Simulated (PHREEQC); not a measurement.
Part of a PHREEQC output (ion-association model, wateq4f.dat) (species under 1e-09 mol/kgw left out):

```
Initial solution 1.

-----------------------------Solution composition------------------------------

	Elements           Molality       Moles

	C(4)              2.600e-03   2.600e-03
	N(-3)             2.600e-02   2.600e-02
	Na                5.880e-03   5.880e-03
	Si                3.400e-04   3.400e-04

----------------------------Description of solution----------------------------

                                       pH  =  11.168      Charge balance
                                       pe  =   4.000
                        Activity of water  =   0.999
                 Ionic strength (mol/kgw)  =   8.438e-03
                       Mass of water (kg)  =   1.000e+00
                 Total alkalinity (eq/kg)  =   3.188e-02
                       Total CO2 (mol/kg)  =   2.600e-03
                       Temperature (°C)  =  20.00
                  Electrical balance (eq)  =   5.139e-17
 Percent error, 100*(Cat-|An|)/(Cat+|An|)  =   0.00
                               Iterations  =   9
                                  Total H  = 1.110933e+02
                                  Total O  = 5.551648e+01

----------------------------Distribution of species----------------------------

                                               Log       Log       Log    mole V
   Species          Molality    Activity  Molality  Activity     Gamma  cm³/mol

   OH-             1.102e-03   1.000e-03    -2.958    -3.000    -0.042     (0)
   H2O             5.551e+01   9.994e-01     1.744    -0.000     0.000     18.05
C(4)          2.600e-03
   CO3-2           2.204e-03   1.525e-03    -2.657    -2.817    -0.160     (0)
   HCO3-           2.694e-04   2.457e-04    -3.570    -3.610    -0.040     (0)
   NaCO3-          1.262e-04   1.151e-04    -3.899    -3.939    -0.040     (0)
   NaHCO3          7.221e-07   7.235e-07    -6.141    -6.141     0.001     (0)
   CO2             4.010e-09   4.018e-09    -8.397    -8.396     0.001     (0)
N(-3)         2.600e-02
   NH3             2.552e-02   2.552e-02    -1.593    -1.593     0.000     (0)
   NH4+            4.786e-04   4.352e-04    -3.320    -3.361    -0.041     (0)
Na            5.880e-03
   Na+             5.753e-03   5.237e-03    -2.240    -2.281    -0.041     (0)
   NaCO3-          1.262e-04   1.151e-04    -3.899    -3.939    -0.040     (0)
   NaHCO3          7.221e-07   7.235e-07    -6.141    -6.141     0.001     (0)
Si            3.400e-04
   H3SiO4-         3.209e-04   2.917e-04    -3.494    -3.535    -0.041     (0)
   H4SiO4          1.603e-05   1.606e-05    -4.795    -4.794     0.001     (0)
   H2SiO4-2        3.022e-06   2.091e-06    -5.520    -5.680    -0.160     (0)

------------------------------Saturation indices-------------------------------

  Phase               SI** log IAP   log K(293 K,   1 atm)

  Chalcedony       -1.18     -4.79   -3.61  SiO2
  CO2(g)           -6.99     -8.40   -1.41  CO2
  Cristobalite     -1.14     -4.79   -3.66  SiO2
  H2(g)           -30.34    -33.46   -3.13  H2
  H2O(g)           -1.64     -0.00    1.64  H2O
  Nahcolite        -5.30     -5.89   -0.59  NaHCO3
  Natron           -5.87     -7.38   -1.51  Na2CO3:10H2O
  NH3(g)           -3.47     -1.59    1.87  NH3
  O2(g)           -24.24    -27.09   -2.85  O2
  Quartz           -0.74     -4.79   -4.06  SiO2
  Silicagel        -1.72     -4.79   -3.07  SiO2
  SiO2(a)          -2.04     -4.79   -2.75  SiO2
  Thermonatrite    -7.54     -7.38    0.16  Na2CO3:H2O
  Trona           -12.70    -13.27   -0.57  NaHCO3:Na2CO3:2H2O

**For a gas, SI = log10(fugacity). Fugacity = pressure * phi / 1 atm.
  For ideal gases, phi = 1.
```

**Question.** What share of the N does its main species hold, and what mean charge does dissolved N carry?

**Answer.** NH3 holds 98 % of the N; over all its species the charge per N is 0.02.

No solid was allowed to form. Rows of some solids may be left out of the saturation table. The pe isn't typed and stays at its default of 4, so the indices of metals, sulfur and redox gases mean little.
